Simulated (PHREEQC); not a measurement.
Consider water at 65 °C with 0.38 mol Na2CO3 and 0.097 mol K2SO4 per kg of water. Closed to the air; pH follows from the charge balance.

Equilibrium calculation in PHREEQC: Pitzer model, pitzer.dat.

Problem. Give the saturation index SI = log(IAP/K) of Glaserite (NaK3(SO4)2), Arcanite (K2SO4), Mirabilite (Na2SO4:10H2O), Thenardite (Na2SO4), before anything precipitates. Which could form?

Solution. Glaserite -4.29; Arcanite -2.53; Mirabilite -3.01; Thenardite -2.44. All of them are undersaturated. (pH 10.88.)

In brines, pH and single-ion activities rest on the MacInnes convention. At this temperature some constants are extrapolated from 25 °C, and those without enthalpy data are left unchanged.

A positive SI says that a solid can form, not how fast.
